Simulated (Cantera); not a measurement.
Input (Python, Cantera) and output of one run.

```python
import numpy as np
import cantera as ct

gas_names = """
    BF3 NF3
""".split()
cond_names = """
    BN(s) B(b) B(L)
""".split()


# ... load() reads the species with a 1 bar reference pressure and builds the phases ...
species = {s.name: s for s in load("nasa_gas.yaml", gas_names) + load("nasa_condensed.yaml", cond_names)}
# Each term lists the table entries of one substance; the one whose range holds T is used.
reactions = {
    'BN + BF3(g) = 2 B + NF3(g)':
        [(-1, ['BN(s)']), (-1, ['BF3']), (2, ['B(b)', 'B(L)']), (1, ['NF3'])],
}


def pick(names, T):
    return next(species[n] for n in names if species[n].thermo.min_temp <= T <= species[n].thermo.max_temp)


results = []
for label, terms in reactions.items():
    print(label)
    print("     T/K   dH/kJ  dS/(J/K)   dG/kJ   log10 K")
    for T in [300, 2548, 2648, 2748, 2848, 2948]:
        used = [(nu, pick(names, T)) for nu, names in terms]
        dH = sum(nu * s.thermo.h(T) for nu, s in used) / 1e6
        dS = sum(nu * s.thermo.s(T) for nu, s in used) / 1e3
        dG = dH - T * dS / 1e3
        logK = -dG * 1e6 / (ct.gas_constant * T * np.log(10))
        results.append((label, T, dH, dS, dG, logK, [s.name for _, s in used]))
        print(f"{T:8g} {dH:8.1f} {dS:8.1f} {dG:8.1f} {logK:8.2f}")
```

It prints:

```
BN + BF3(g) = 2 B + NF3(g)
     T/K   dH/kJ  dS/(J/K)   dG/kJ   log10 K
     300   1254.9      3.4   1253.9  -218.31
    2548   1383.5     70.4   1204.1   -24.68
    2648   1385.5     71.2   1197.0   -23.61
    2748   1387.6     71.9   1189.9   -22.62
    2848   1389.6     72.7   1182.6   -21.69
    2948   1391.7     73.4   1175.3   -20.83
```

Standard-state values (1 bar) from the NASA 1993 polynomials, evaluated with Cantera. Condensed species are held in their standard states even where they would react or evaporate.
